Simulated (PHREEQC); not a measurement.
0.019 g of hydrous ferric oxide (600 m²/g; 0.2 weak and 0.005 strong sites per Fe, Dzombak-Morel constants, diffuse double layer) in 1 kg of water with 0.3 mol/kgw of an inert sodium salt and 1.8e-06 mol/kgw MnCl2 and 8.8e-06 mol/kgw CdCl2, at 25 °C; the pH is set by adding NaOH or the inert anion's acid. The system is closed to oxygen. No CO2 enters from the air. No solid was allowed to form.

The numbers come from PHREEQC with the ion-association model, wateq4f.dat.

Predict surface charge σ (C/m²), surface potential ψ (mV) at pH = 3, 4, 4.5, 6.5.


```csv
pH,surface charge σ (C/m²),surface potential ψ (mV)
3,0.368,126
4,0.349,123
4.5,0.318,118
6.5,0.107,66
```

Complexes and solids missing from the database can't appear. The oxide is taken as insoluble; below pH 4 it would dissolve.
